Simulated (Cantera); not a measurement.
What does this Cantera script print?

```python
import numpy as np
import cantera as ct

gas = ct.Solution("gri30.yaml")
gas.TPX = 800, 140000, {'C2H4': 1, 'O2': 3.41, 'N2': 12.8}
inlet = ct.Reservoir(gas, clone=True)
gas.equilibrate("HP")  # start burning
reactor = ct.IdealGasConstPressureReactor(gas, energy="on", clone=False)
exhaust = ct.Reservoir(gas, clone=True)
tau = [0.072, 0.029, 0.011, 0.0046, 0.0018, 0.00073, 0.00029, 0.00012, 4.7e-05, 1.9e-05, 7.5e-06][0]
for a, b in ((inlet, reactor), (reactor, exhaust)):
    ct.MassFlowController(a, b, mdot=lambda t: reactor.mass / tau)
net = ct.ReactorNet([reactor])
show = ['C2H4', 'O2', 'NO2', 'H2O2', 'HCN', 'C2H2']

rows = []
print(f"{'tau/s':>10s}{'T/K':>9s}" + "".join(f"{s:>11s}" for s in show))
for tau in [0.072, 0.029, 0.011, 0.0046, 0.0018, 0.00073, 0.00029, 0.00012, 4.7e-05, 1.9e-05, 7.5e-06]:
    net.initial_time = 0.0
    net.advance(30 * tau)
    before = gas.X
    net.advance(40 * tau)
    drift = np.max(np.abs(gas.X - before) / (gas.X + 1e-9))
    rows.append([gas.T, *gas[show].X, drift])
    print(f"{tau:10.3e}{gas.T:9.1f}" + "".join(f"{x:11.3e}" for x in gas[show].X))
```

Output:

```
     tau/s      T/K       C2H4         O2        NO2       H2O2        HCN       C2H2
 7.200e-02   2513.7  4.096e-07  2.839e-02  2.756e-06  1.521e-07  1.094e-07  3.600e-07
 2.900e-02   2510.2  9.892e-07  2.909e-02  2.363e-06  1.513e-07  2.243e-07  8.438e-07
 1.100e-02   2499.2  2.455e-06  3.044e-02  1.709e-06  1.478e-07  3.966e-07  1.960e-06
 4.600e-03   2474.3  5.312e-06  3.228e-02  1.048e-06  1.412e-07  5.228e-07  3.805e-06
 1.800e-03   2420.4  1.142e-05  3.500e-02  4.827e-07  1.368e-07  5.480e-07  6.888e-06
 7.300e-04   2342.2  2.302e-05  3.807e-02  1.877e-07  1.492e-07  5.211e-07  1.154e-05
 2.900e-04   2248.5  4.843e-05  4.133e-02  7.077e-08  1.841e-07  5.665e-07  2.044e-05
 1.200e-04   2157.0  1.057e-04  4.478e-02  3.224e-08  2.372e-07  7.601e-07  3.886e-05
 4.700e-05   2061.9  2.738e-04  5.016e-02  1.626e-08  3.189e-07  1.277e-06  8.950e-05
 1.900e-05   1953.0  8.870e-04  6.130e-02  8.608e-09  4.668e-07  2.533e-06  2.695e-04
 7.500e-06    800.0  5.811e-02  1.981e-01 -6.080e-20 -2.971e-17 -6.413e-20  2.318e-17
```

Cantera simulation using GRI-Mech 3.0 (53 species, 325 reactions); the numbers are that mechanism's predictions, not measurements. GRI-Mech 3.0 was tuned for natural gas; its chemistry of ethylene as a main component is partial and can be far from experiment.
